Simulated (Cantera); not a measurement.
Input: 1 mol SiC, 0.39 mol CO2, 240 mol N2, at 1327 °C and 1.00 bar.

These are equilibrium values from Cantera (NASA tables, ideal gas, pure condensed phases), not measurements of a reactor. Candidate condensed phases: C, Si, SiC, SiO2, Si2N2O, Si3N4; 34 gas species. Equilibrium is a limit: real reactors are often held back by kinetics, nucleation or transport.

Base state: N2 0.999, CO 0.00117 (mole fractions); condensed: C(graphite) + Si2N2O(s).

Q: What changes in the equilibrium state with this change: CO2 from 0.39 to 2.5 mol?

A: 
```tsv
species	before	after
N2	0.999	0.986
CO	0.00117	0.0144
SiO	9.01e-7	2.75e-5
C(graphite), mol	1.11	0
Si2N2O(s), mol	0.500	0.165
SiO2(β-quartz), mol	0	0.664
```
Mutual solubility and eutectic melting of coexisting phases are not modelled. The tables hold silica as quartz up to 1696 K and as liquid above; real silica turns to tridymite and cristobalite and melts near 1996 K.
